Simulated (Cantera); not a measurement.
A closed system holds: 1 mol SiC, 0.029 mol CO₂, 580 mol N₂, equilibrated at 1225 °C and 100000 Pa.

Equilibrium computed with Cantera from the NASA thermochemical tables; the gas is ideal and each condensed phase is pure. Candidate condensed phases: C, Si, SiC, SiO₂, Si₂N₂O, Si₃N₄; 34 gas species. N₂ is the only nitrogen source here; it is nearly inert below about 1500 K, so the nitride shown seldom forms there in practice. Mutual solubility and eutectic melting of coexisting phases are not modelled. Rates play no part.

Base state: N₂ 1.000, CO 8.61e-5 (mole fractions); condensed: C(graphite) + Si₂N₂O(s) + Si₃N₄(s).

What changes in the equilibrium state with this change: SiC replaced by Si?


```csv
species,before,after
N₂,1.000,1.000
CO,8.61e-5,5.01e-5
"C(graphite), mol",0.979,0
"Si₂N₂O(s), mol",0.00810,0.0290
"Si₃N₄(s), mol",0.328,0.314
```
